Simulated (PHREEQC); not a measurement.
PHREEQC input (ion-association model with all activity coefficients set to 1, phreeqc.dat):

```
SOLUTION 1
  temp 20
  units mol/kgw
  pH 7 charge
  F 0.6541
  K 0.0001
  Si 0.079
END
```

Output (species under 1e-12 mol/kgw left out):

```
Initial solution 1.

-----------------------------Solution composition------------------------------

	Elements           Molality       Moles

	F                 6.541e-01   6.541e-01
	K                 1.000e-04   1.000e-04
	Si                7.900e-02   7.900e-02

----------------------------Description of solution----------------------------

                                       pH  =   0.798      Charge balance
                                       pe  =   4.000
    Specific Conductance (µS/cm,  20°C)  = 38474
                        Density (g/cm³)  =   1.00747
                               Volume (L)  =   1.00746
                        Activity of water  =   0.993
                 Ionic strength (mol/kgw)  =   2.384e-01
                       Mass of water (kg)  =   1.000e+00
                 Total alkalinity (eq/kg)  =  -6.540e-01
                       Temperature (°C)  =  20.00
                  Electrical balance (eq)  =  -2.384e-11
 Percent error, 100*(Cat-|An|)/(Cat+|An|)  =  -0.00
                               Iterations  =  11
                                  Total H  = 1.113504e+02
                                  Total O  = 5.550622e+01

----------------------------Distribution of species----------------------------

                                               Log       Log       Log    mole V
   Species          Molality    Activity  Molality  Activity     Gamma  cm³/mol

   H+              1.593e-01   1.593e-01    -0.798    -0.798    -0.000      0.00
   H2O             5.551e+01   9.929e-01     1.744    -0.003     0.000     18.05
F             6.541e-01
   HF              1.782e-01   1.782e-01    -0.749    -0.749     0.000     12.26
   SiF6-2          7.900e-02   7.900e-02    -1.102    -1.102    -0.000     43.87
   F-              8.157e-04   8.157e-04    -3.088    -3.088    -0.000     -0.98
   HF2-            5.349e-04   5.349e-04    -3.272    -3.272    -0.000     22.22
K             1.000e-04
   K+              1.000e-04   1.000e-04    -4.000    -4.000    -0.000      9.20
Si            7.900e-02
   SiF6-2          7.900e-02   7.900e-02    -1.102    -1.102    -0.000     43.87
   H4SiO4          1.677e-10   1.677e-10    -9.776    -9.776     0.000     52.53

------------------------------Saturation indices-------------------------------

  Phase               SI** log IAP   log K(293 K,   1 atm)

  Chalcedony       -6.16     -9.77   -3.61  SiO2
  H2(g)            -9.64    -12.72   -3.09  H2
  H2O(g)           -1.64     -0.00    1.63  H2O
  O2(g)           -65.73    -68.58   -2.85  O2
  Quartz           -5.71     -9.77   -4.06  SiO2
  SiO2(a)          -7.02     -9.77   -2.75  SiO2

**For a gas, SI = log10(fugacity). Fugacity = pressure * phi / 1 atm.
  For ideal gases, phi = 1.
```

Precipitation was switched off in this run. SiF6-2 is the database's only silicon fluoride. Rows of some solids may be left out of the saturation table. The pe isn't typed and stays at its default of 4, so the indices of metals, sulfur and redox gases mean little. The printed conductance leaves out ions that have no diffusion coefficient in the database.
